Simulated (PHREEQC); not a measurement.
A solution holds 0.0072 mol/kgw KOH and 0.0041 mol/kgw K2SiO3, at 20 °C. Closed to the air; pH follows from the charge balance.

All values are PHREEQC results (ion-association model, phreeqc.dat), not measurements.

Q: Give the saturation index SI = log(IAP/K) of Quartz (SiO2), Chalcedony (SiO2), SiO2(a) (SiO2), before anything precipitates. Which could form?

A: Quartz -0.67; Chalcedony -1.11; SiO2(a) -1.97. All of them are undersaturated. (pH 12.15.)

A positive SI says that a solid can form, not how fast.
